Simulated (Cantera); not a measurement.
A freely propagating, adiabatic, planar premixed flame of CH₄ : H₂ : O₂ : N₂ : H₂O = 1 : 0.25 : 2.53 : 6.83 : 0.99 (molar parts), equivalence ratio 0.84, unburnt at 525 K and 101000 Pa; mixture-averaged transport, grid criteria slope 0.08 and curve 0.16, no radiation.

Model: GRI-Mech 3.0 (53 species, 325 reactions), integrated in Cantera. Burning velocities carry a grid error of a few per cent, more on coarse grids.

### Question
What does this change do: CH4 1 to 0.77 parts?

### Answer
| quantity | before | after |
|---|---|---|
| laminar burning velocity | 125 cm/s | 87.7 cm/s |
| thermal thickness | 0.309 mm | 0.377 mm |
| peak x(H₂O₂) | 2.76e-5 | 3.82e-5 |
| peak x(CH₂O) | 0.00118 | 0.000991 |
| peak x(C₂H) | 1.31e-7 | 1.56e-8 |

### Question
What does this change do: inlet temperature 525 to 323 K?

### Answer
| quantity | before | after |
|---|---|---|
| laminar burning velocity | 125 cm/s | 53.0 cm/s |
| thermal thickness | 0.309 mm | 0.373 mm |
| peak x(H₂O₂) | 2.76e-5 | 4.17e-5 |
| peak x(CH₂O) | 0.00118 | 0.00106 |
| peak x(C₂H) | 1.31e-7 | 6.20e-8 |
